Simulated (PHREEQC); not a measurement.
PHREEQC input (Pitzer model, pitzer.dat):

```
SOLUTION 1
  temp 25
  units mmol/kgw
  pH 2.66
  Na 98.4
  K 11.8
  Ca 4.95
  Mg 7.56
  Cl 11.3 charge
  S(6) 62.9
  Mn 0.0223
  Li 4.19
END
```

Output:

```
Initial solution 1.

-----------------------------Solution composition------------------------------

	Elements           Molality       Moles

	Ca                4.950e-03   4.950e-03
	Cl                2.077e-02   2.077e-02  Charge balance
	K                 1.180e-02   1.180e-02
	Li                4.190e-03   4.190e-03
	Mg                7.560e-03   7.560e-03
	Mn                2.230e-05   2.230e-05
	Na                9.840e-02   9.840e-02
	S(6)              6.290e-02   6.290e-02

----------------------------Description of solution----------------------------

                                       pH  =   2.660
                                       pe  =   4.000
    Specific Conductance (µS/cm,  25°C)  = 13607
                        Density (g/cm³)  =   1.00564
                               Volume (L)  =   1.00426
                        Activity of water  =   0.997
                 Ionic strength (mol/kgw)  =   2.142e-01
                       Mass of water (kg)  =   1.000e+00
                 Total alkalinity (eq/kg)  =  -7.111e-03
                       Temperature (°C)  =  25.00
                  Electrical balance (eq)  =  -2.199e-11
 Percent error, 100*(Cat-|An|)/(Cat+|An|)  =  -0.00
                               Iterations  =  14
                         Gamma iterations  =   4
                      Osmotic coefficient  =   0.80935
                         Density of water  =   0.99704
                                  Total H  = 1.110195e+02
                                  Total O  = 5.575782e+01

----------------------------Distribution of species----------------------------

                                                    MacInnes  MacInnes
                                MacInnes       Log       Log       Log    mole V
   Species          Molality    Activity  Molality  Activity     Gamma  cm³/mol

   H+              3.216e-03   2.188e-03    -2.493    -2.660    -0.167      0.00
   OH-             6.780e-12   4.612e-12   -11.169   -11.336    -0.167     -3.47
   H2O             5.551e+01   9.969e-01     1.744    -0.001     0.000     18.07
Ca            4.950e-03
   Ca+2            4.950e-03   8.346e-04    -2.305    -3.079    -0.773    -17.19
Cl            2.077e-02
   Cl-             2.077e-02   1.478e-02    -1.683    -1.830    -0.148     18.47
K             1.180e-02
   K+              1.180e-02   8.244e-03    -1.928    -2.084    -0.156      9.36
Li            4.190e-03
   Li+             4.190e-03   3.089e-03    -2.378    -2.510    -0.132     -1.01
Mg            7.560e-03
   Mg+2            7.560e-03   1.574e-03    -2.121    -2.803    -0.681    -20.90
   MgOH+           1.634e-12   1.114e-12   -11.787   -11.953    -0.166     (0)
Mn            2.230e-05
   Mn+2            2.230e-05   4.126e-06    -4.652    -5.384    -0.733    -17.48
Na            9.840e-02
   Na+             9.840e-02   7.018e-02    -1.007    -1.154    -0.147     -0.91
S(6)          6.290e-02
   SO4-2           5.901e-02   1.340e-02    -1.229    -1.873    -0.644     16.57
   HSO4-           3.894e-03   2.792e-03    -2.410    -2.554    -0.144     40.67

------------------------------Saturation indices-------------------------------

  Phase               SI** log IAP   log K(298 K,   1 atm)

  Arcanite         -4.16     -6.04   -1.88  K2SO4
  Bischofite      -11.06     -6.47    4.59  MgCl2:6H2O
  Brucite         -14.60    -25.48  -10.88  Mg(OH)2
  Carnallite      -14.81    -10.39    4.42  KMgCl3:6H2O
  Epsomite         -2.84     -4.69   -1.85  MgSO4:7H2O
  Glaserite        -7.35    -11.15   -3.80  NaK3(SO4)2
  Glauberite       -3.78     -9.13   -5.35  Na2Ca(SO4)2
  Goergeyite       -1.43    -30.80  -29.37  K2Ca5(SO4)6H2O
  Gypsum           -0.35     -4.95   -4.60  CaSO4:2H2O
  H2O(g)           -1.50     -0.00    1.50  H2O
  Halite           -4.57     -2.98    1.58  NaCl
  Hexahydrite      -3.12     -4.68   -1.57  MgSO4:6H2O
  Kainite          -8.40     -8.59   -0.19  KMgClSO4:3H2O
  Kieserite        -4.41     -4.68   -0.27  MgSO4:H2O
  Leonhardite      -3.79     -4.68   -0.89  MgSO4:4H2O
  Leonite          -6.74    -10.72   -3.98  K2Mg(SO4)2:4H2O
  MgCl2_2H2O      -21.02     -6.47   14.56  MgCl2:2H2O
  MgCl2_4H2O      -13.45     -6.47    6.98  MgCl2:4H2O
  Mirabilite       -2.95     -4.19   -1.24  Na2SO4:10H2O
  Misenite        -34.94    -45.74  -10.81  K8H6(SO4)7
  Pentahydrite     -3.40     -4.68   -1.28  MgSO4:5H2O
  Polyhalite       -6.88    -20.62  -13.74  K2MgCa2(SO4)4:2H2O
  Portlandite     -20.56    -25.75   -5.19  Ca(OH)2
  Schoenite        -6.40    -10.72   -4.33  K2Mg(SO4)2:6H2O
  Sylvite          -4.82     -3.91    0.90  KCl
  Syngenite        -4.56    -10.99   -6.43  K2Ca(SO4)2:H2O
  Thenardite       -3.88     -4.18   -0.30  Na2SO4

**For a gas, SI = log10(fugacity). Fugacity = pressure * phi / 1 atm.
  For ideal gases, phi = 1.
```

Precipitation was switched off in this run. Complexes and solids missing from the database can't appear. Rows of some solids may be left out of the saturation table. The pe isn't typed and stays at its default of 4, so the indices of metals, sulfur and redox gases mean little.
